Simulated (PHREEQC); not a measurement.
Part of a PHREEQC output (ion-association model, phreeqc.dat) (species under 1e-09 mol/kgw left out):

```
Initial solution 1.

-----------------------------Solution composition------------------------------

	Elements           Molality       Moles

	B                 5.800e-05   5.800e-05
	Cl                1.600e-01   1.600e-01
	S(6)              2.100e-02   2.100e-02
	Zn                2.100e-02   2.100e-02

----------------------------Description of solution----------------------------

                                       pH  =   0.952      Charge balance
                                       pe  =   4.000
    Specific Conductance (µS/cm,  60°C)  = 94471
                        Density (g/cm³)  =   0.98898
                               Volume (L)  =   1.02048
                        Activity of water  =   0.994
                 Ionic strength (mol/kgw)  =   1.903e-01
                       Mass of water (kg)  =   1.000e+00
                 Total alkalinity (eq/kg)  =  -1.600e-01
                       Temperature (°C)  =  60.00
                  Electrical balance (eq)  =   1.628e-10
 Percent error, 100*(Cat-|An|)/(Cat+|An|)  =   0.00
                               Iterations  =   8
                                  Total H  = 1.111726e+02
                                  Total O  = 5.559039e+01

----------------------------Distribution of species----------------------------

                                               Log       Log       Log    mole V
   Species          Molality    Activity  Molality  Activity     Gamma  cm³/mol

   H+              1.415e-01   1.116e-01    -0.849    -0.952    -0.103      0.00
   H2O             5.551e+01   9.943e-01     1.744    -0.002     0.000     18.32
B             5.800e-05
   H3BO3           5.800e-05   6.060e-05    -4.237    -4.218     0.019     41.07
Cl            1.600e-01
   Cl-             1.523e-01   1.072e-01    -0.817    -0.970    -0.152     18.56
   ZnCl+           6.192e-03   4.380e-03    -2.208    -2.359    -0.150      8.25
   ZnCl2           5.338e-04   5.578e-04    -3.273    -3.254     0.019     56.45
   ZnCl3-          1.145e-04   8.098e-05    -3.941    -4.092    -0.150     17.77
   ZnCl4-2         1.983e-05   5.578e-06    -4.703    -5.254    -0.551    150.26
S(6)          2.100e-02
   HSO4-           1.849e-02   1.356e-02    -1.733    -1.868    -0.135     41.88
   SO4-2           1.919e-03   5.306e-04    -2.717    -3.275    -0.558     18.12
   ZnSO4           5.777e-04   6.036e-04    -3.238    -3.219     0.019     17.98
   Zn(SO4)2-2      7.069e-06   2.045e-06    -5.151    -5.689    -0.539      8.47
Zn            2.100e-02
   Zn+2            1.355e-02   3.813e-03    -1.868    -2.419    -0.551    -26.23
   ZnCl+           6.192e-03   4.380e-03    -2.208    -2.359    -0.150      8.25
   ZnSO4           5.777e-04   6.036e-04    -3.238    -3.219     0.019     17.98
   ZnCl2           5.338e-04   5.578e-04    -3.273    -3.254     0.019     56.45
   ZnCl3-          1.145e-04   8.098e-05    -3.941    -4.092    -0.150     17.77
   ZnCl4-2         1.983e-05   5.578e-06    -4.703    -5.254    -0.551    150.26
   Zn(SO4)2-2      7.069e-06   2.045e-06    -5.151    -5.689    -0.539      8.47

------------------------------Saturation indices-------------------------------

  Phase               SI** log IAP   log K(333 K,   1 atm)

  H2(g)           -10.05    -13.19   -3.14  H2
  H2O(g)           -0.71     -0.00    0.71  H2O
  O2(g)           -52.83    -55.90   -3.06  O2
  Zn(OH)2(e)      -12.02     -0.52   11.50  Zn(OH)2

**For a gas, SI = log10(fugacity). Fugacity = pressure * phi / 1 atm.
  For ideal gases, phi = 1.
```

Q: What share of the S does its main species hold, and what mean charge does dissolved S carry?

A: HSO4- holds 88 % of the S; over all its species the charge per S is -1.06.

No solid was allowed to form. Away from 25 °C the constants follow the database's enthalpies or fits; those with neither stay at their 25 °C values. Rows of some solids may be left out of the saturation table. The pe isn't typed and stays at its default of 4, so the indices of metals, sulfur and redox gases mean little. Solids whose constants lack an enthalpy keep their 25 °C log K in the table.
